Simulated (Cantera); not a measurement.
Predominance diagram of Ti at 1225 K against the partial pressures of O2 and N2 (log10, bar). Cantera with NASA thermochemical tables; ideal gases at 1 bar, condensed phases pure. Candidates: Ti(β), TiN(s), TiO(s), TiO2(rutile), Ti2O3(s), Ti3O5(s), Ti4O7(s). Only these pure phases compete in this equilibrium. TiN, TiO: taken at fixed stoichiometry. Not in the tables: Magnéli phases beyond Ti4O7, Ti2N.

```
log p(N2) \ log p(O2)
        columns: -33, -31.5, -30, -28.5, -27, -25.5, -24, -22.5, -21, -19.5, -18, -16.5, -15, -13.5, -12, -10.5, -9, -7.5, -6, -4.5, -3, -1.5, 0
      0  A A A A A A A A B B B B B B B B B B B B B B B
   -1.5  A A A A A A A A B B B B B B B B B B B B B B B
     -3  A A A A A A A C B B B B B B B B B B B B B B B
   -4.5  A A A A A A D C B B B B B B B B B B B B B B B
     -6  A A A A A A D C B B B B B B B B B B B B B B B
   -7.5  A A A A A E D C B B B B B B B B B B B B B B B
     -9  A A A A E E D C B B B B B B B B B B B B B B B
  -10.5  A A A A E E D C B B B B B B B B B B B B B B B
    -12  A A A F E E D C B B B B B B B B B B B B B B B
  -13.5  A A F F E E D C B B B B B B B B B B B B B B B
    -15  A F F F E E D C B B B B B B B B B B B B B B B
```

A: TiN(s); B: TiO2(rutile); C: Ti4O7(s); D: Ti3O5(s); E: Ti2O3(s); F: TiO(s).
